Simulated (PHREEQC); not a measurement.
0.72 g of hydrous ferric oxide (600 m²/g; 0.2 weak and 0.005 strong sites per Fe, Dzombak-Morel constants, diffuse double layer) in 1 kg of water with 0.3 mol/kgw of an inert sodium salt and 9.6e-05 mol CuCl2, at 25 °C; the pH is set by adding NaOH or the inert anion's acid. O2 is buffered at 0.21 atm. The system is closed to CO2. Nothing may precipitate in this run.

Base run: PHREEQC, ion-association model, wateq4f.dat. Each further column changes one thing. The table gives surface charge σ (C/m²).

```tsv
pH	base	background salt from 0.3 to 0.03 mol/kgw	oxide from 0.72 to 3.6 g/kgw	0.0022 mol/kgw H3BO3 added
3	0.368	0.350	0.368	0.368
4	0.349	0.272	0.349	0.349
5	0.271	0.161	0.270	0.271
5.5	0.215	0.116	0.212	0.215
6.5	0.112	0.052	0.107	0.112
7.5	0.040	0.016	0.035	0.040
8.5	-0.015	-0.006	-0.020	-0.015
9	-0.044	-0.018	-0.050	-0.044
10	-0.119	-0.055	-0.129	-0.120
11	-0.223	-0.126	-0.240	-0.223
```

In at least one series the solution becomes supersaturated in solids that the run did not let form, among them Tenorite. The database's constant for dissolved Cu(OH)2 is higher than later reviews accept. The oxide is taken as insoluble; below pH 4 it would dissolve.
